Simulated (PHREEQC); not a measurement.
Part of a PHREEQC output (ion-association model, phreeqc.dat) (species under 1e-09 mol/kgw left out):

```
Initial solution 1.

-----------------------------Solution composition------------------------------

	Elements           Molality       Moles

	Cl                8.272e-02   8.272e-02
	Cu(2)             4.100e-02   4.100e-02
	Fe(3)             2.400e-04   2.400e-04
	N(5)              1.800e-02   1.800e-02

----------------------------Description of solution----------------------------

                                       pH  =   1.834      Charge balance
                                       pe  =   4.000
    Specific Conductance (µS/cm,  25°C)  = 13894
                        Density (g/cm³)  =   1.00269
                               Volume (L)  =   1.00399
                        Activity of water  =   0.997
                 Ionic strength (mol/kgw)  =   1.359e-01
                       Mass of water (kg)  =   1.000e+00
                 Total alkalinity (eq/kg)  =  -1.848e-02
                       Temperature (°C)  =  25.00
                  Electrical balance (eq)  =   9.770e-16
 Percent error, 100*(Cat-|An|)/(Cat+|An|)  =   0.00
                               Iterations  =  14
                                  Total H  = 1.110305e+02
                                  Total O  = 5.556024e+01

----------------------------Distribution of species----------------------------

                                               Log       Log       Log    mole V
   Species          Molality    Activity  Molality  Activity     Gamma  cm³/mol

   H+              1.802e-02   1.465e-02    -1.744    -1.834    -0.090      0.00
   H2O             5.551e+01   9.973e-01     1.744    -0.001     0.000     18.07
Cl            8.272e-02
   Cl-             7.950e-02   5.917e-02    -1.100    -1.228    -0.128     18.39
   CuCl+           2.968e-03   2.217e-03    -2.528    -2.654    -0.127      1.02
   FeCl+2          9.241e-05   3.142e-05    -4.034    -4.503    -0.468     (0)
   CuCl2           6.828e-05   7.045e-05    -4.166    -4.152     0.014     31.02
   FeCl2+          1.088e-05   8.305e-06    -4.964    -5.081    -0.117     (0)
   FeCl3           4.762e-08   4.913e-08    -7.322    -7.309     0.014     (0)
   CuCl3-          1.980e-08   1.479e-08    -7.703    -7.830    -0.127     (0)
Cu(2)         4.100e-02
   Cu+2            3.796e-02   1.392e-02    -1.421    -1.856    -0.436    -25.87
   CuCl+           2.968e-03   2.217e-03    -2.528    -2.654    -0.127      1.02
   CuCl2           6.828e-05   7.045e-05    -4.166    -4.152     0.014     31.02
   CuCl3-          1.980e-08   1.479e-08    -7.703    -7.830    -0.127     (0)
   CuOH+           1.269e-08   9.478e-09    -7.897    -8.023    -0.127     (0)
Fe(3)         2.400e-04
   Fe+3            1.135e-04   1.759e-05    -3.945    -4.755    -0.810     (0)
   FeCl+2          9.241e-05   3.142e-05    -4.034    -4.503    -0.468     (0)
   FeOH+2          2.273e-05   7.729e-06    -4.643    -5.112    -0.468     (0)
   FeCl2+          1.088e-05   8.305e-06    -4.964    -5.081    -0.117     (0)
   Fe(OH)2+        2.264e-07   1.742e-07    -6.645    -6.759    -0.114     (0)
   Fe2(OH)2+4      1.179e-07   1.608e-09    -6.928    -8.794    -1.865     (0)
   FeCl3           4.762e-08   4.913e-08    -7.322    -7.309     0.014     (0)
N(5)          1.800e-02
   NO3-            1.800e-02   1.310e-02    -1.745    -1.883    -0.138     29.82

------------------------------Saturation indices-------------------------------

  Phase               SI** log IAP   log K(298 K,   1 atm)

  Fe(OH)3(a)       -4.15      0.74    4.89  Fe(OH)3
  Goethite          1.75      0.75   -1.00  FeOOH
  H2(g)           -11.72    -14.82   -3.10  H2
  H2O(g)           -1.50     -0.00    1.50  H2O
  Hematite          5.50      1.49   -4.01  Fe2O3
  O2(g)           -59.85    -62.75   -2.89  O2

**For a gas, SI = log10(fugacity). Fugacity = pressure * phi / 1 atm.
  For ideal gases, phi = 1.
```

Question: What share of the Cl does its main species hold, and what mean charge does dissolved Cl carry?

Answer: Cl- holds 96 % of the Cl; over all its species the charge per Cl is -0.92.

This is a speciation only: nothing precipitates in the calculation. Examples of supersaturated solids here: Hematite (slow to form), Goethite (slow to form). Others may be too. Rows of some solids may be left out of the saturation table. The pe isn't typed and stays at its default of 4, so the indices of metals, sulfur and redox gases mean little.
